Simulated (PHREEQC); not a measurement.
PHREEQC input (ion-association model, phreeqc.dat):

```
SOLUTION 1
  temp 40
  units mol/kgw
  pH 7 charge
  F 0.213
  Na 0.2
END
```

Output (species under 1e-12 mol/kgw left out):

```
Initial solution 1.

-----------------------------Solution composition------------------------------

	Elements           Molality       Moles

	F                 2.130e-01   2.130e-01
	Na                2.000e-01   2.000e-01

----------------------------Description of solution----------------------------

                                       pH  =   4.526      Charge balance
                                       pe  =   4.000
    Specific Conductance (µS/cm,  40°C)  = 21051
                        Density (g/cm³)  =   1.00073
                               Volume (L)  =   1.00792
                        Activity of water  =   0.993
                 Ionic strength (mol/kgw)  =   1.899e-01
                       Mass of water (kg)  =   1.000e+00
                 Total alkalinity (eq/kg)  =  -1.300e-02
                       Temperature (°C)  =  40.00
                  Electrical balance (eq)  =  -1.302e-10
 Percent error, 100*(Cat-|An|)/(Cat+|An|)  =  -0.00
                               Iterations  =   6
                                  Total H  = 1.110254e+02
                                  Total O  = 5.550622e+01

----------------------------Distribution of species----------------------------

                                               Log       Log       Log    mole V
   Species          Molality    Activity  Molality  Activity     Gamma  cm³/mol

   H+              3.744e-05   2.978e-05    -4.427    -4.526    -0.099      0.00
   OH-             1.385e-09   9.766e-10    -8.858    -9.010    -0.152     -3.14
   H2O             5.551e+01   9.932e-01     1.744    -0.003     0.000     18.16
F             2.130e-01
   F-              1.843e-01   1.299e-01    -0.734    -0.886    -0.152     -0.90
   NaF             1.012e-02   1.057e-02    -1.995    -1.976     0.019      7.73
   HF              7.335e-03   7.663e-03    -2.135    -2.116     0.019     13.06
   HF2-            5.628e-03   4.179e-03    -2.250    -2.379    -0.129     22.95
Na            2.000e-01
   Na+             1.899e-01   1.413e-01    -0.722    -0.850    -0.128     -0.34
   NaF             1.012e-02   1.057e-02    -1.995    -1.976     0.019      7.73

------------------------------Saturation indices-------------------------------

  Phase               SI** log IAP   log K(313 K,   1 atm)

  H2(g)           -17.14    -20.26   -3.13  H2
  H2O(g)           -1.14     -0.00    1.14  H2O
  O2(g)           -44.26    -47.25   -2.98  O2

**For a gas, SI = log10(fugacity). Fugacity = pressure * phi / 1 atm.
  For ideal gases, phi = 1.
```

This is a speciation only: nothing precipitates in the calculation. Away from 25 °C the constants follow the database's enthalpies or fits; those with neither stay at their 25 °C values. Rows of some solids may be left out of the saturation table. The pe isn't typed and stays at its default of 4, so the indices of metals, sulfur and redox gases mean little. Solids whose constants lack an enthalpy keep their 25 °C log K in the table.
